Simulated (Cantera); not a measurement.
Standard-state values (1 bar) from the NASA 1993 polynomials, evaluated with Cantera. Values are per mole of reaction as written; species without (g) are pure solids or liquids, kept so even where they would boil at 1 bar.

2 Ca(g) + H2O2(g) ⇌ 2 CaO + H2(g)

```json
[
 {"T (K)": "2150", "ΔH° (kJ)": "-1425.8", "ΔS° (J/K)": "-269.6", "ΔG° (kJ)": "-846.2", "log10 K": "20.56"},
 {"T (K)": "2250", "ΔH° (kJ)": "-1422.2", "ΔS° (J/K)": "-267.9", "ΔG° (kJ)": "-819.4", "log10 K": "19.02"},
 {"T (K)": "2350", "ΔH° (kJ)": "?", "ΔS° (J/K)": "?", "ΔG° (kJ)": "?", "log10 K": "?"},
 {"T (K)": "2450", "ΔH° (kJ)": "-1414.9", "ΔS° (J/K)": "-264.8", "ΔG° (kJ)": "-766.1", "log10 K": "16.33"},
 {"T (K)": "2550", "ΔH° (kJ)": "?", "ΔS° (J/K)": "?", "ΔG° (kJ)": "?", "log10 K": "?"},
 {"T (K)": "2650", "ΔH° (kJ)": "?", "ΔS° (J/K)": "?", "ΔG° (kJ)": "?", "log10 K": "?"},
 {"T (K)": "2750", "ΔH° (kJ)": "-1404.1", "ΔS° (J/K)": "-260.7", "ΔG° (kJ)": "-687.3", "log10 K": "13.05"}
]
```

Question: What belongs in the gaps?

Answer: 
- 2350, ΔH° (kJ): -1418.6
- 2350, ΔS° (J/K): -266.3
- 2350, ΔG° (kJ): -792.6
- 2350, log10 K: 17.62
- 2550, ΔH° (kJ): -1411.3
- 2550, ΔS° (J/K): -263.4
- 2550, ΔG° (kJ): -739.7
- 2550, log10 K: 15.15
- 2650, ΔH° (kJ): -1407.7
- 2650, ΔS° (J/K): -262.0
- 2650, ΔG° (kJ): -713.4
- 2650, log10 K: 14.06
